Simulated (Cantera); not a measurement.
Mixture: CH3OH : O2 : N2 = 1 : 1.07 : 4.03 (molar parts), equivalence ratio 1.4, at 9.87 atm, adiabatic and at constant volume. Ignition delay is the time to a rise of 400 K.

Model: GRI-Mech 3.0 (53 species, 325 reactions), integrated in Cantera. GRI-Mech 3.0 was tuned for natural gas; its chemistry of methanol as a main component is partial and can be far from experiment.

### Question
At T0 = 1600 K, what is the delay, and which 8 reactions control it most (d ln τ / d ln k, from doubling and halving each rate constant)?

### Answer
The delay is 9.98 µs.
```csv
reaction,d ln τ / d ln k,faster rate
2 OH (+M) <=> H2O2 (+M),-0.25,shortens it
CH3 + OH (+M) <=> CH3OH (+M),-0.21,shortens it
CH2O + HO2 <=> H2O2 + HCO,-0.21,shortens it
CH2(S) + H2O (+M) <=> CH3OH (+M),-0.19,shortens it
CH3OH + OH <=> CH3O + H2O,-0.10,shortens it
H + O2 <=> O + OH,-0.08,shortens it
H2O2 + OH <=> H2O + HO2,0.08,lengthens it
CH3OH + H <=> CH2OH + H2,0.05,lengthens it
```
